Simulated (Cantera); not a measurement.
Standard-state values (1 bar) from the NASA 1993 polynomials, evaluated with Cantera. Values are per mole of reaction as written; species without (g) are pure solids or liquids, kept so even where they would boil at 1 bar.

H₂O₂(g) + Ba ⇌ Ba(OH)₂

```csv
T (K),ΔH° (kJ),ΔS° (J/K),ΔG° (kJ),log10 K,condensed phases
300,[?],[?],[?],[?],"Ba(s), Ba(OH)₂(s)"
1248,-764.1,-118.2,-616.6,25.81,"Ba(l), Ba(OH)₂(l)"
1448,-757.4,-113.2,-593.5,21.41,"Ba(l), Ba(OH)₂(l)"
1648,-751.2,-109.2,-571.2,18.11,"Ba(l), Ba(OH)₂(l)"
1848,-745.4,-105.9,-549.7,15.54,"Ba(l), Ba(OH)₂(l)"
2048,[?],[?],[?],[?],"Ba(l), Ba(OH)₂(l)"
2248,-734.7,-100.6,-508.5,11.81,"Ba(l), Ba(OH)₂(l)"
2448,-729.7,-98.5,-488.6,10.43,"Ba(l), Ba(OH)₂(l)"
```

**Question.** Fill in the missing entries.

**Answer.** 
- 300, ΔH° (kJ): -809.9
- 300, ΔS° (J/K): -189.6
- 300, ΔG° (kJ): -753.1
- 300, log10 K: 131.12
- 2048, ΔH° (kJ): -739.9
- 2048, ΔS° (J/K): -103.0
- 2048, ΔG° (kJ): -528.8
- 2048, log10 K: 13.49
